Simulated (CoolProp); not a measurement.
The fluid at 298.15 K and 0.171 MPa expands adiabatically to 0.0152 MPa with isentropic efficiency 0.7. The same conditions are run with several fluids, on thermodynamics alone (safety and materials aside).

Model: reference Helmholtz-energy equation of state of each fluid (R152A: Outcalt 1996; CHF3 (R23): Penoncello 2003; R227EA: Lemmon 2016; dry air: Lemmon 2000; chlorine: Thol 2021), in CoolProp. Blends and air are pseudo-pure fits.

Question: Rank R152A, CHF3 (R23), R227EA, dry air, chlorine by work (kJ/kg), highest first.

Answer: dry air (104), R152A (53.0), CHF3 (R23) (48.3), chlorine (45.2), R227EA (22.3)

```
fluid       final temperature (K)                       final phase  final density (kg/m³)
----------  ---------------------  --------------------------------  ---------------------
R152A                       238.1                               gas                  0.511
CHF3 (R23)                  224.7                               gas                  0.571
R227EA                      266.4                               gas                   1.17
dry air                     193.7                               gas                  0.274
chlorine                    203.4  two-phase, vapour fraction 0.990                  0.648
```
